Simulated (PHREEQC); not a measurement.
PHREEQC input (ion-association model, phreeqc.dat):

```
SOLUTION 1
  temp 25
  units mol/kgw
  pH 7 charge
  S(6) 0.00959
  Zn 0.0094
  Cl 0.0042
  K 0.0042
  Fe(2) 0.00019
END
```

Output (species under 1e-10 mol/kgw left out):

```
Initial solution 1.

-----------------------------Solution composition------------------------------

	Elements           Molality       Moles

	Cl                4.200e-03   4.200e-03
	Fe(2)             1.900e-04   1.900e-04
	K                 4.200e-03   4.200e-03
	S(6)              9.590e-03   9.590e-03
	Zn                9.400e-03   9.400e-03

----------------------------Description of solution----------------------------

                                       pH  =   5.747      Charge balance
                                       pe  =   4.000
    Specific Conductance (µS/cm,  25°C)  = 1948
                        Density (g/cm³)  =   0.99879
                               Volume (L)  =   1.00307
                        Activity of water  =   1.000
                 Ionic strength (mol/kgw)  =   3.068e-02
                       Mass of water (kg)  =   1.000e+00
                 Total alkalinity (eq/kg)  =   1.367e-14
                       Temperature (°C)  =  25.00
                  Electrical balance (eq)  =   2.324e-13
 Percent error, 100*(Cat-|An|)/(Cat+|An|)  =   0.00
                               Iterations  =   5
                                  Total H  = 1.110124e+02
                                  Total O  = 5.554458e+01

----------------------------Distribution of species----------------------------

                                               Log       Log       Log    mole V
   Species          Molality    Activity  Molality  Activity     Gamma  cm³/mol

   H+              2.050e-06   1.791e-06    -5.688    -5.747    -0.059      0.00
   OH-             6.706e-09   5.650e-09    -8.174    -8.248    -0.074     -3.94
   H2O             5.551e+01   9.996e-01     1.744    -0.000     0.000     18.07
Cl            4.200e-03
   Cl-             4.161e-03   3.514e-03    -2.381    -2.454    -0.073     18.21
   ZnCl+           3.837e-05   3.247e-05    -4.416    -4.489    -0.073    -13.90
   FeCl+           4.436e-07   3.764e-07    -6.353    -6.424    -0.071     (0)
   ZnOHCl          2.214e-07   2.230e-07    -6.655    -6.652     0.003     (0)
   ZnCl2           1.186e-07   1.195e-07    -6.926    -6.923     0.003    102.03
   ZnCl3-          5.567e-10   4.710e-10    -9.254    -9.327    -0.073     16.89
Fe(2)         1.900e-04
   Fe+2            1.431e-04   7.760e-05    -3.845    -4.110    -0.266    -21.74
   FeSO4           4.649e-05   4.682e-05    -4.333    -4.330     0.003     18.97
   FeCl+           4.436e-07   3.764e-07    -6.353    -6.424    -0.071     (0)
   FeOH+           1.607e-08   1.370e-08    -7.794    -7.863    -0.069     (0)
   FeHSO4+         6.494e-10   5.510e-10    -9.188    -9.259    -0.071     (0)
K             4.200e-03
   K+              4.103e-03   3.461e-03    -2.387    -2.461    -0.074      9.13
   KSO4-           9.653e-05   8.251e-05    -4.015    -4.083    -0.068     34.24
S(6)          9.590e-03
   SO4-2           6.445e-03   3.393e-03    -2.191    -2.469    -0.279     15.05
   ZnSO4           2.711e-03   2.730e-03    -2.567    -2.564     0.003     21.71
   Zn(SO4)2-2      1.452e-04   7.528e-05    -3.838    -4.123    -0.285    -12.37
   KSO4-           9.653e-05   8.251e-05    -4.015    -4.083    -0.068     34.24
   FeSO4           4.649e-05   4.682e-05    -4.333    -4.330     0.003     18.97
   HSO4-           6.960e-07   5.906e-07    -6.157    -6.229    -0.071     40.41
   FeHSO4+         6.494e-10   5.510e-10    -9.188    -9.259    -0.071     (0)
Zn            9.400e-03
   Zn+2            6.503e-03   3.433e-03    -2.187    -2.464    -0.277    -24.96
   ZnSO4           2.711e-03   2.730e-03    -2.567    -2.564     0.003     21.71
   Zn(SO4)2-2      1.452e-04   7.528e-05    -3.838    -4.123    -0.285    -12.37
   ZnCl+           3.837e-05   3.247e-05    -4.416    -4.489    -0.073    -13.90
   ZnOH+           2.476e-06   2.101e-06    -5.606    -5.678    -0.071     (0)
   ZnOHCl          2.214e-07   2.230e-07    -6.655    -6.652     0.003     (0)
   ZnCl2           1.186e-07   1.195e-07    -6.926    -6.923     0.003    102.03
   Zn(OH)2         1.337e-08   1.347e-08    -7.874    -7.871     0.003     (0)
   ZnCl3-          5.567e-10   4.710e-10    -9.254    -9.327    -0.073     16.89

------------------------------Saturation indices-------------------------------

  Phase               SI** log IAP   log K(298 K,   1 atm)

  H2(g)           -19.54    -22.64   -3.10  H2
  H2O(g)           -1.50     -0.00    1.50  H2O
  Melanterite      -4.37     -6.58   -2.21  FeSO4:7H2O
  O2(g)           -44.20    -47.09   -2.89  O2
  Sylvite          -5.81     -4.91    0.90  KCl
  Zn(OH)2(e)       -2.47      9.03   11.50  Zn(OH)2

**For a gas, SI = log10(fugacity). Fugacity = pressure * phi / 1 atm.
  For ideal gases, phi = 1.
```

This is a speciation only: nothing precipitates in the calculation. Rows of some solids may be left out of the saturation table. The pe isn't typed and stays at its default of 4, so the indices of metals, sulfur and redox gases mean little.
